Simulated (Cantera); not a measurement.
Cantera with NASA thermochemical tables; ideal gases at 1 bar, condensed phases pure. Values are per mole of reaction as written; species without (g) are pure solids or liquids, kept so even where they would boil at 1 bar. NbO: taken at fixed stoichiometry.

1.333 B + O2(g) = 0.6667 B2O3(g), with ΔH° = -557.3 kJ and ΔS° = -23.7 J/K at 300 K.

**Question.** How far is the shortcut ΔG° ≈ ΔH°(300 K) − T·ΔS°(300 K) from the full temperature-dependent value at 598, 648, 698, 748, 798 K?

**Answer.** 
```csv
T (K),shortcut (kJ),full (kJ),difference (kJ),difference in log10 K
598,-543.1,-543.0,-0.1,0.01
648,-541.9,-541.8,-0.2,0.01
698,-540.8,-540.5,-0.2,0.02
748,-539.6,-539.2,-0.3,0.02
798,-538.4,-537.9,-0.4,0.03
```
The shortcut ignores the heat-capacity change of the reaction.
